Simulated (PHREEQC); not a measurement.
PHREEQC input (ion-association model, wateq4f.dat):

```
SOLUTION 1
  temp 33
  units mol/kgw
  pH 7 charge
  N(5) 0.303
  Fe(3) 0.083
  B 0.00026
END
```

Output (species under 1e-08 mol/kgw left out):

```
Initial solution 1.

-----------------------------Solution composition------------------------------

	Elements           Molality       Moles

	B                 2.600e-04   2.600e-04
	Fe(3)             8.300e-02   8.300e-02
	N(5)              3.030e-01   3.030e-01

----------------------------Description of solution----------------------------

                                       pH  =   1.290      Charge balance
                                       pe  =   4.000
                        Activity of water  =   0.992
                 Ionic strength (mol/kgw)  =   5.408e-01
                       Mass of water (kg)  =   1.000e+00
                 Total alkalinity (eq/kg)  =  -2.200e-01
                       Temperature (°C)  =  33.00
                  Electrical balance (eq)  =   1.454e-09
 Percent error, 100*(Cat-|An|)/(Cat+|An|)  =   0.00
                               Iterations  =  11
                                  Total H  = 1.110942e+02
                                  Total O  = 5.642951e+01

----------------------------Distribution of species----------------------------

                                               Log       Log       Log    mole V
   Species          Molality    Activity  Molality  Activity     Gamma  cm³/mol

   H+              6.752e-02   5.127e-02    -1.171    -1.290    -0.120      0.00
   H2O             5.551e+01   9.924e-01     1.744    -0.003     0.000     18.11
B             2.600e-04
   H3BO3           2.600e-04   2.945e-04    -3.585    -3.531     0.054     (0)
Fe(3)         8.300e-02
   Fe+3            6.956e-02   5.843e-03    -1.158    -2.233    -1.076     (0)
   FeOH+2          5.628e-03   1.155e-03    -2.250    -2.937    -0.688     (0)
   Fe2(OH)2+4      3.802e-03   2.603e-05    -2.420    -4.585    -2.165     (0)
   Fe3(OH)4+5      6.355e-05   2.636e-08    -4.197    -7.579    -3.382     (0)
   Fe(OH)2+        1.454e-05   9.948e-06    -4.838    -5.002    -0.165     (0)
N(5)          3.030e-01
   NO3-            3.030e-01   1.825e-01    -0.519    -0.739    -0.220     (0)

------------------------------Saturation indices-------------------------------

  Phase               SI** log IAP   log K(306 K,   1 atm)

  Fe(OH)3(a)       -3.26      1.63    4.89  Fe(OH)3
  Goethite          2.91      1.63   -1.28  FeOOH
  H2(g)           -10.58    -13.76   -3.18  H2
  H2O(g)           -1.31     -0.00    1.31  H2O
  Hematite          7.86      3.26   -4.60  Fe2O3
  Maghemite        -3.12      3.26    6.39  Fe2O3
  O2(g)           -59.40    -62.34   -2.95  O2

**For a gas, SI = log10(fugacity). Fugacity = pressure * phi / 1 atm.
  For ideal gases, phi = 1.
```

This is a speciation only: nothing precipitates in the calculation. Examples of supersaturated solids here: Hematite (slow to form), Goethite (slow to form). Others may be too. Rows of some solids may be left out of the saturation table. The pe isn't typed and stays at its default of 4, so the indices of metals, sulfur and redox gases mean little. Solids whose constants lack an enthalpy keep their 25 °C log K in the table.
